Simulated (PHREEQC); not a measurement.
PHREEQC input (Pitzer model, pitzer.dat):

```
SOLUTION 1
  temp 25
  units mol/kgw
  pH 7 charge
  Cl 0.0496
  K 0.024
  Na 0.0036
  B 0.021
  Mg 0.011
END
USE solution 1
INCREMENTAL_REACTIONS false
REACTION 1
  H2O -1
  0 9.886 18.011 24.689 30.178 34.689 38.397 41.444
  43.949 46.007 47.699 49.089 50.232 51.172 51.944 52.578
  53.1 53.528 53.88 54.17 54.408 54.603 54.764 54.896
  55.005 55.094 55.168 55.228 moles
EQUILIBRIUM_PHASES 1
  Bischofite 0 0
  Brucite 0 0
  Carnallite 0 0
  Halite 0 0
  Sylvite 0 0
  Borax 0 0
  Boric_acid,s 0 0
  KB5O8:4H2O 0 0
  K2B4O7:4H2O 0 0
  NaBO2:4H2O 0 0
  NaB5O8:5H2O 0 0
  Teepleite 0 0
  MgCl2_4H2O 0 0
SELECTED_OUTPUT 1
  -reset false
  -pH true
  -pe true
  -ionic_strength true
  -water true
  -activities H2O
  -totals B Cl K Mg Na
  -molalities H+ Na+ K+ Mg+2 Cl- B(OH)3 OH- B(OH)4- B3O3(OH)4- B4O5(OH)4-2
    MgB(OH)4+ MgOH+
  -equilibrium_phases Bischofite Brucite Carnallite Halite Sylvite Borax Boric_acid,s KB5O8:4H2O K2B4O7:4H2O NaBO2:4H2O
    NaB5O8:5H2O Teepleite MgCl2_4H2O
PRINT
  -reset false
END
```

Selected output (columns that matter, 20 of 28 rows; water left (kg) added in front):

```
water left (kg)	pH	mu	B	Cl	K	Mg	Na	m_H+	m_Na+	m_K+	m_Mg+2	la_H2O	Sylvite	Boric_acid,s
1	5.4123	0.060604	0.021	0.0496	0.024	0.011	0.0036	4.6752e-06	0.0036	0.024	0.011	-0.00079838	0	0
0.821894	5.361	0.073736	0.025551	0.060348	0.029201	0.013384	0.0043801	5.3145e-06	0.0043801	0.029201	0.013383	-0.00096789	0	0
0.555203	5.2522	0.10915	0.037824	0.089337	0.043227	0.019813	0.0064841	6.9523e-06	0.0064841	0.043227	0.019812	-0.0014231	0	0
0.456313	5.1935	0.13281	0.046021	0.1087	0.052595	0.024106	0.0078893	8.0172e-06	0.0078893	0.052595	0.024105	-0.0017263	0	0
0.30824	5.0635	0.19661	0.068129	0.16091	0.077861	0.035687	0.011679	1.092e-05	0.011679	0.077861	0.035685	-0.0025429	0	0
0.253345	4.9899	0.23921	0.082891	0.19578	0.094732	0.043419	0.01421	1.2952e-05	0.01421	0.094732	0.043417	-0.0030884	0	0
0.171138	4.8192	0.35411	0.12271	0.28982	0.14024	0.064276	0.021036	1.9035e-05	0.021036	0.14024	0.064273	-0.0045644	0	0
0.140655	4.7196	0.43086	0.1493	0.35264	0.17063	0.078206	0.025595	2.3681e-05	0.025595	0.17063	0.078202	-0.0055556	0	0
0.115613	4.6094	0.52419	0.18164	0.42902	0.20759	0.095145	0.031138	3.001e-05	0.031138	0.20759	0.095141	-0.0067679	0	0
0.0780854	4.3554	0.77611	0.26894	0.6352	0.30736	0.14087	0.046103	5.0841e-05	0.046103	0.30736	0.14087	-0.010085	0	0
0.0641771	4.2118	0.94432	0.32722	0.77286	0.37397	0.1714	0.056095	6.7697e-05	0.056095	0.37397	0.1714	-0.012339	0	0
0.0433506	3.8916	1.398	0.48442	1.1442	0.55363	0.25374	0.083044	0.00012405	0.083044	0.55363	0.25374	-0.018602	0	0
0.0356398	3.7145	1.7005	0.58923	1.3917	0.6734	0.30864	0.10101	0.00016977	0.10101	0.6734	0.30864	-0.022939	0	0
0.0292982	3.5246	2.0686	0.71677	1.6929	0.81916	0.37545	0.12287	0.00023356	0.12287	0.81916	0.37544	-0.028406	0	0
0.0197858	3.2649	3.0631	0.8614	2.5069	1.213	0.55596	0.18195	0.00031458	0.18195	1.213	0.55595	-0.042604	0	0.0039564
0.0162726	3.2013	3.7243	0.84639	3.0481	1.4749	0.67598	0.22123	0.00030146	0.22123	1.4749	0.67598	-0.051992	0	0.0072271
0.0109938	3.0321	5.5124	0.80706	4.5116	2.183	1.0006	0.32746	0.00026357	0.32746	2.183	1.0006	-0.080925	0	0.012127
0.00903007	2.9192	6.7111	0.78173	5.4928	2.6578	1.2182	0.39867	0.00024002	0.39867	2.6578	1.2181	-0.10317	0	0.013941
0.00609343	2.7525	8.1218	0.60002	6.3164	2.1152	1.8052	0.5908	0.00019887	0.5908	2.1152	1.8052	-0.13157	0.011111	0.017344
0.00501246	2.6333	8.9602	0.49871	6.7655	1.6583	2.1945	0.71821	0.00017835	0.71821	1.6583	2.1945	-0.15198	0.015688	0.0185
```

Complexes and solids missing from the database can't appear.
